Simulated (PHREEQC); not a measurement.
PHREEQC input (ion-association model, phreeqc.dat):

```
SOLUTION 1
  temp 25
  pressure 300
  units mol/kgw
  pH 7 charge
  S(6) 0.061065
  Cu(2) 6.5e-05
END
```

Output (species under 1e-12 mol/kgw left out):

```
Initial solution 1.

-----------------------------Solution composition------------------------------

	Elements           Molality       Moles

	Cu(2)             6.500e-05   6.500e-05
	S(6)              6.107e-02   6.107e-02

----------------------------Description of solution----------------------------

                                       pH  =   1.181      Charge balance
                                       pe  =   4.000
    Specific Conductance (µS/cm,  25°C)  = 27251
                        Density (g/cm³)  =   1.01431
                               Volume (L)  =   0.99180
                        Activity of water  =   0.998
                 Ionic strength (mol/kgw)  =   9.844e-02
                       Mass of water (kg)  =   1.000e+00
                 Total alkalinity (eq/kg)  =  -1.220e-01
                       Temperature (°C)  =  25.00
                           Pressure (atm)  = 300.00
                  Electrical balance (eq)  =  -1.638e-15
 Percent error, 100*(Cat-|An|)/(Cat+|An|)  =  -0.00
                               Iterations  =   9
                                  Total H  = 1.111344e+02
                                  Total O  = 5.575048e+01

----------------------------Distribution of species----------------------------

                                               Log       Log       Log    mole V
   Species          Molality    Activity  Molality  Activity     Gamma  cm³/mol

   H+              7.963e-02   6.595e-02    -1.099    -1.181    -0.082      0.00
   H2O             5.551e+01   9.976e-01     1.744    -0.001     0.000     17.83
Cu(2)         6.500e-05
   Cu+2            4.515e-05   1.839e-05    -4.345    -4.735    -0.390    -23.40
   CuSO4           1.985e-05   2.031e-05    -4.702    -4.692     0.010     13.09
   CuOH+           3.362e-12   2.599e-12   -11.473   -11.585    -0.112     (0)
S(6)          6.107e-02
   HSO4-           4.237e-02   3.325e-02    -1.373    -1.478    -0.105     39.92
   SO4-2           1.868e-02   7.094e-03    -1.729    -2.149    -0.420     14.28
   CuSO4           1.985e-05   2.031e-05    -4.702    -4.692     0.010     13.09

------------------------------Saturation indices-------------------------------

  Phase               SI** log IAP   log K(298 K, 300 atm)

  H2(g)           -10.41    -13.66   -3.25  H2
  H2O(g)           -1.41     -0.00    1.41  H2O
  O2(g)           -62.28    -65.33   -3.05  O2

**For a gas, SI = log10(fugacity). Fugacity = pressure * phi / 1 atm.
  For ideal gases, phi = 1.
```

This is a speciation only: nothing precipitates in the calculation. Complexes and solids missing from the database can't appear. Under pressure, the constants of complexes without a molar volume in the database are unreliable. Rows of some solids may be left out of the saturation table. The pe isn't typed and stays at its default of 4, so the indices of metals, sulfur and redox gases mean little. Solids without a molar volume get a wrong pressure term in the table.
